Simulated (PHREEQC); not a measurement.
Solution (19 °C): 17 mmol/kgw H3AsO4. Closed to the air; pH follows from the charge balance.

Computed with PHREEQC (ion-association model, wateq4f.dat).

Each row changes one thing in this solution. Precipitation was switched off in this run.

```
case                                                pH  ionic strength (mol/kgw)  H3AsO4 (mol/kgw)  H2AsO4- (mol/kgw)  HAsO4-2 (mol/kgw)
------------------------------------------------  ----  ------------------------  ----------------  -----------------  -----------------
as made                                           2.15                   0.00768           0.00932            0.00768            9.60e-8
H3AsO4 replaced by Na2HAsO4 at the same molality  9.08                    0.0511          1.44e-11           0.000114             0.0168
0.00075 mol/kgw NaHCO3 added                      2.18                   0.00796           0.00904            0.00796            1.06e-7
H3AsO4 from 0.017 to 0.0034 mol/kgw               2.64                   0.00241          0.000987            0.00241            8.32e-8
0.00042 mol/kgw KOH added                         2.17                   0.00783           0.00917            0.00783            1.02e-7
temperature from 19 to 60 °C                      2.21                   0.00674            0.0103            0.00674            1.14e-7
H3AsO4 from 0.017 to 0.0085 mol/kgw               2.35                   0.00477           0.00373            0.00477            8.98e-8
diluted 2-fold with water                         2.35                   0.00477           0.00373            0.00477            8.98e-8
diluted 5-fold with water                         2.64                   0.00241          0.000987            0.00241            8.32e-8
```

At this temperature some constants are extrapolated from 25 °C, and those without enthalpy data are left unchanged.
